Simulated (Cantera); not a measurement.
**Dilute partial oxidation**

A perfectly stirred reactor is fed with C₂H₄ : O₂ : N₂ = 0.0061 : 0.0042 : 0.15 (molar parts), equivalence ratio 4.4, at 5.30 bar; it is held at 1425 K, and followed from long to short residence time.

Cantera simulation using GRI-Mech 3.0 (53 species, 325 reactions); the numbers are that mechanism's predictions, not measurements. GRI-Mech 3.0 was tuned for natural gas; its chemistry of ethylene as a main component is partial and can be far from experiment. GRI-Mech 3.0 stops at C3 and has no aromatics, soot or wall deposition, so with more carbon than oxygen in the feed, carbon stays in small species such as C2H2 where larger ones or solid carbon would form. The temperature is held fixed by assumption; the heat of reaction is taken as removed at once.

```tsv
τ (s)	x C₂H₄	x O₂	x HO₂	x C₂H₂	x H₂	x NO	x O
12	0.00148	4.40e-5	4.37e-9	0.0137	0.0313	1.59e-10	8.49e-11
3.9	0.00158	9.64e-5	1.27e-8	0.0142	0.0303	3.58e-10	2.51e-10
1.3	0.00176	0.000187	3.46e-8	0.0144	0.0298	6.71e-10	7.27e-10
0.41	0.00207	0.000347	9.39e-8	0.0143	0.0295	1.16e-9	2.21e-9
0.13	0.00261	0.000608	2.39e-7	0.0141	0.0290	1.91e-9	6.62e-9
0.044	0.00346	0.000986	5.46e-7	0.0135	0.0283	3.04e-9	1.85e-8
0.014	0.00490	0.00158	1.25e-6	0.0124	0.0272	5.04e-9	5.44e-8
0.0046	0.00704	0.00241	2.72e-6	0.0108	0.0255	8.33e-9	1.55e-7
0.0015	0.0100	0.00366	5.99e-6	0.00866	0.0229	1.37e-8	4.44e-7
```
x: mole fraction; the columns are a selection and need not sum to one.
